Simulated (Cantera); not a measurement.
Input: 1 mol CHF3, 0.04 mol Si, held at 725 °C and 0.0110 bar.

Cantera equilibrium calculation (NASA polynomials, part measured and part estimated; ideal gas, pure solids and liquids). Candidate condensed phases: C, C6H6, C7H8, C8H18, Si, SiC; 113 gas species. Gases not in the tables: C2F6 and larger saturated fluorocarbons. Rates play no part.

Base state: HF 0.667, CF4 0.307, SiF4 0.0267 (mole fractions); condensed: C(graphite).

Q: What changes in the equilibrium state with this change: CHF3 replaced by CH3Cl?

A: 
```
species           before     after
----------------  ------  --------
H2                 <1e-9     0.550
HCl                    0     0.429
SiCl4                  0    0.0202
HF                 0.667         0
CF4                0.307         0
SiF4              0.0267         0
CH4                <1e-9  0.000325
SiHCl3                 0  0.000180
SiCl3                  0   3.91e-5
C(graphite), mol   0.540     0.999
```
The tables' values for SiCl3 are old estimates; treat these amounts as uncertain.
